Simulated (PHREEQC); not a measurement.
Part of a PHREEQC output (Pitzer model, pitzer.dat) (species under 1e-09 mol/kgw left out):

```
Initial solution 1.

-----------------------------Solution composition------------------------------

	Elements           Molality       Moles

	C(4)              4.200e-01   4.200e-01
	Cl                1.600e-01   1.600e-01
	K                 1.600e-01   1.600e-01
	Na                8.400e-01   8.400e-01
	Si                4.700e-05   4.700e-05

----------------------------Description of solution----------------------------

                                       pH  =  11.537      Charge balance
                                       pe  =   4.000
    Specific Conductance (µS/cm,  25°C)  = 59532
                        Density (g/cm³)  =   1.04787
                               Volume (L)  =   1.00827
                        Activity of water  =   0.978
                 Ionic strength (mol/kgw)  =   1.415e+00
                       Mass of water (kg)  =   1.000e+00
                 Total alkalinity (eq/kg)  =   8.400e-01
                       Total CO2 (mol/kg)  =   4.200e-01
                       Temperature (°C)  =  25.00
                  Electrical balance (eq)  =  -1.340e-12
 Percent error, 100*(Cat-|An|)/(Cat+|An|)  =  -0.00
                               Iterations  =  18
                         Gamma iterations  =   4
                      Osmotic coefficient  =   0.76844
                         Density of water  =   0.99704
                                  Total H  = 1.110229e+02
                                  Total O  = 5.677156e+01

----------------------------Distribution of species----------------------------

                                                    MacInnes  MacInnes
                                MacInnes       Log       Log       Log    mole V
   Species          Molality    Activity  Molality  Activity     Gamma  cm³/mol

   OH-             5.156e-03   3.407e-03    -2.288    -2.468    -0.180     -1.47
   H2O             5.551e+01   9.783e-01     1.744    -0.010     0.000     18.07
C(4)          4.200e-01
   CO3-2           4.148e-01   4.149e-02    -0.382    -1.382    -1.000      1.41
   HCO3-           5.211e-03   2.634e-03    -2.283    -2.579    -0.296     28.18
   CO2             1.467e-08   1.718e-08    -7.833    -7.765     0.068     34.43
Cl            1.600e-01
   Cl-             1.600e-01   9.382e-02    -0.796    -1.028    -0.232     19.11
K             1.600e-01
   K+              1.600e-01   9.255e-02    -0.796    -1.034    -0.238     10.05
Na            8.400e-01
   Na+             8.400e-01   4.539e-01    -0.076    -0.343    -0.267     -0.10
Si            4.700e-05
   H3SiO4-         3.786e-05   1.713e-05    -4.422    -4.766    -0.344     29.07
   H2SiO4-2        8.837e-06   4.009e-07    -5.054    -6.397    -1.343     (0)
   H4SiO4          3.043e-07   3.377e-07    -6.517    -6.471     0.045     52.08

------------------------------Saturation indices-------------------------------

  Phase               SI** log IAP   log K(298 K,   1 atm)

  Chalcedony       -2.90     -6.45   -3.55  SiO2
  CO2(g)           -6.30     -7.77   -1.47  CO2
  H2O(g)           -1.51     -0.01    1.50  H2O
  Halite           -2.95     -1.37    1.58  NaCl
  Kalicinite       -4.01    -13.95   -9.94  KHCO3
  Nahcolite        -2.52    -13.26  -10.74  NaHCO3
  Natron           -1.34     -2.16   -0.82  Na2CO3:10H2O
  Quartz           -2.47     -6.45   -3.98  SiO2
  SiO2(a)          -3.79     -6.45   -2.66  SiO2
  Sylvite          -2.96     -2.06    0.90  KCl
  Trona            -3.96    -15.35  -11.38  Na3H(CO3)2:2H2O

**For a gas, SI = log10(fugacity). Fugacity = pressure * phi / 1 atm.
  For ideal gases, phi = 1.
```

Task: What share of the Si does its main species hold, and what mean charge does dissolved Si carry?

Result: H3SiO4- holds 81 % of the Si; over all its species the charge per Si is -1.18.

Precipitation was switched off in this run. Species that the database lacks are ignored. In brines, pH and single-ion activities rest on the MacInnes convention. Rows of some solids may be left out of the saturation table. The pe isn't typed and stays at its default of 4, so the indices of metals, sulfur and redox gases mean little.
